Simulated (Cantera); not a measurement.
Input: 1 mol CCl4, 0.29 mol H2, held at 10.0 mbar.

Equilibrium computed with Cantera from the NASA thermochemical tables; the gas is ideal and each condensed phase is pure. Candidate condensed phases: C, C6H6, C7H8, C8H18; 91 gas species. Equilibrium is a limit: real reactors are often held back by kinetics, nucleation or transport. All values below are at 1602 °C.

Base state: Cl 0.816, HCl 0.150, Cl2 0.0339 (mole fractions); condensed: C(graphite).

**Question.** What changes in the equilibrium state with this change: H2 from 0.29 to 0.098 mol?

**Answer.** 
```tsv
species	before	after
Cl	0.816	0.907
HCl	0.150	0.0510
Cl2	0.0339	0.0419
C2Cl2	9.48e-6	1.17e-5
C(graphite), mol	1.000	1.000
```
